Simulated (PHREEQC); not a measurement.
Make-up at 25 °C: 0.0083 mol SrCl2, 0.06 mol Na2SO4 and 0.32 mol NaCl per kg of water. Closed to the air; pH follows from the charge balance.

Equilibrium calculation in PHREEQC: ion-association model, phreeqc.dat.

The ionic strength comes out as 0.480 mol/kgw. What activity coefficients do Na+, Cl-, NaSO4-, Sr+2, SO4-2 get?

Na+ 0.72, Cl- 0.65, NaSO4- 0.69, Sr+2 0.26, SO4-2 0.21.

No solid was allowed to form. Examples of supersaturated solids here: Celestite. Others may be too.
